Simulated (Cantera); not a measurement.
Feed: 1 mol SiC, 0.67 mol N2O, a varied amount of H2, held at 3.40 bar.

Equilibrium computed with Cantera from the NASA thermochemical tables; the gas is ideal and each condensed phase is pure. Candidate condensed phases: C, C6H6, C7H8, C8H18, H2O, Si, SiC, SiO2, Si2N2O, Si3N4; 151 gas species. Mutual solubility and eutectic melting of coexisting phases are not modelled. The tables hold silica as quartz up to 1696 K and as liquid above; real silica turns to tridymite and cristobalite and melts near 1996 K. The numbers say what is thermodynamically allowed, not how fast it happens.

Stable condensed phases, one row left out:

```
T in °C \ n(H2) in mol
          69 110 150 190 230 270 310 350 390 430 470 510 550
   1327    A   B   B   B   B   B   B   B   B   B   B   B   B
   1277    C   C   D   D   D   D   D   D   D   D   D   D   D
   1177    C   D   D   D   D   D   D   D   D   D   D   D   D
   1127    D   D   D   D   D   D   D   D   D   D   D   D   D
   1077    D   D   D   D   D   D   E   E   E   E   E   E   E
   1027    E   E   E   E   E   E   E   E   E   E   E   E   E
    977    E   E   E   E   E   E   E   E   E   E   E   E   E
    927    E   E   E   E   E   E   E   E   E   E   E   E   E
    877    E   E   E   E   E   E   E   E   E   E   E   E   E
    827    E   E   E   E   E   E   E   E   E   E   E   E   E
```

A: C + SiC + Si2N2O; B: SiC + Si2N2O; C: C + Si2N2O; D: Si2N2O; E: SiO2 + Si2N2O.

Give the row for 1227 °C.

69: C + Si2N2O; 110: Si2N2O; 150: Si2N2O; 190: Si2N2O; 230: Si2N2O; 270: Si2N2O; 310: Si2N2O; 350: Si2N2O; 390: Si2N2O; 430: Si2N2O; 470: Si2N2O; 510: Si2N2O; 550: Si2N2O.
